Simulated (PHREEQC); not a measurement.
PHREEQC input (ion-association model, wateq4f.dat):

```
SOLUTION 1
  temp 25
  units mmol/kgw
  pH 7 charge
  Si 0.079
  F 0.474
  Na 0.158
  N(5) 23
  K 42
  C(4) 19
END
```

Output (species under 1e-10 mol/kgw left out):

```
Initial solution 1.

-----------------------------Solution composition------------------------------

	Elements           Molality       Moles

	C(4)              1.900e-02   1.900e-02
	F                 4.740e-04   4.740e-04
	K                 4.200e-02   4.200e-02
	N(5)              2.300e-02   2.300e-02
	Na                1.580e-04   1.580e-04
	Si                7.900e-05   7.900e-05

----------------------------Description of solution----------------------------

                                       pH  =   7.899      Charge balance
                                       pe  =   4.000
                        Activity of water  =   0.999
                 Ionic strength (mol/kgw)  =   4.227e-02
                       Mass of water (kg)  =   1.000e+00
                 Total alkalinity (eq/kg)  =   1.868e-02
                       Total CO2 (mol/kg)  =   1.900e-02
                       Temperature (°C)  =  25.00
                  Electrical balance (eq)  =   9.097e-18
 Percent error, 100*(Cat-|An|)/(Cat+|An|)  =   0.00
                               Iterations  =   7
                                  Total H  = 1.110312e+02
                                  Total O  = 5.563210e+01

----------------------------Distribution of species----------------------------

                                               Log       Log       Log    mole V
   Species          Molality    Activity  Molality  Activity     Gamma  cm³/mol

   OH-             9.632e-07   7.923e-07    -6.016    -6.101    -0.085     (0)
   H+              1.466e-08   1.262e-08    -7.834    -7.899    -0.065      0.00
   H2O             5.551e+01   9.986e-01     1.744    -0.001     0.000     18.07
C(4)          1.900e-02
   HCO3-           1.845e-02   1.546e-02    -1.734    -1.811    -0.077     (0)
   CO2             4.348e-04   4.391e-04    -3.362    -3.357     0.004     (0)
   CO3-2           1.166e-04   5.745e-05    -3.933    -4.241    -0.307     (0)
   NaHCO3          1.123e-06   1.134e-06    -5.950    -5.945     0.004     (0)
   NaCO3-          1.666e-07   1.396e-07    -6.778    -6.855    -0.077     (0)
F             4.740e-04
   F-              4.740e-04   3.899e-04    -3.324    -3.409    -0.085     (0)
   NaF             2.900e-08   2.928e-08    -7.538    -7.533     0.004     (0)
   HF              7.306e-09   7.377e-09    -8.136    -8.132     0.004     (0)
K             4.200e-02
   K+              4.200e-02   3.460e-02    -1.377    -1.461    -0.084     (0)
N(5)          2.300e-02
   NO3-            2.300e-02   1.882e-02    -1.638    -1.725    -0.087     (0)
Na            1.580e-04
   Na+             1.567e-04   1.305e-04    -3.805    -3.884    -0.079     (0)
   NaHCO3          1.123e-06   1.134e-06    -5.950    -5.945     0.004     (0)
   NaCO3-          1.666e-07   1.396e-07    -6.778    -6.855    -0.077     (0)
   NaF             2.900e-08   2.928e-08    -7.538    -7.533     0.004     (0)
Si            7.900e-05
   H4SiO4          7.789e-05   7.865e-05    -4.109    -4.104     0.004     (0)
   H3SiO4-         1.112e-06   9.192e-07    -5.954    -6.037    -0.083     (0)

------------------------------Saturation indices-------------------------------

  Phase               SI** log IAP   log K(298 K,   1 atm)

  Chalcedony       -0.55     -4.10   -3.55  SiO2
  CO2(g)           -1.89     -3.36   -1.47  CO2
  Cristobalite     -0.52     -4.10   -3.59  SiO2
  H2(g)           -23.80    -26.95   -3.15  H2
  H2O(g)           -1.51     -0.00    1.51  H2O
  Nahcolite        -5.15     -5.70   -0.55  NaHCO3
  Natron          -10.70    -12.02   -1.31  Na2CO3:10H2O
  O2(g)           -35.59    -38.49   -2.89  O2
  Quartz           -0.12     -4.10   -3.98  SiO2
  Silicagel        -1.09     -4.10   -3.02  SiO2
  SiO2(a)          -1.39     -4.10   -2.71  SiO2
  Thermonatrite   -12.14    -12.01    0.12  Na2CO3:H2O
  Trona           -16.91    -17.71   -0.80  NaHCO3:Na2CO3:2H2O

**For a gas, SI = log10(fugacity). Fugacity = pressure * phi / 1 atm.
  For ideal gases, phi = 1.
```

This is a speciation only: nothing precipitates in the calculation. SiF6-2 is the database's only silicon fluoride. Rows of some solids may be left out of the saturation table. The pe isn't typed and stays at its default of 4, so the indices of metals, sulfur and redox gases mean little.
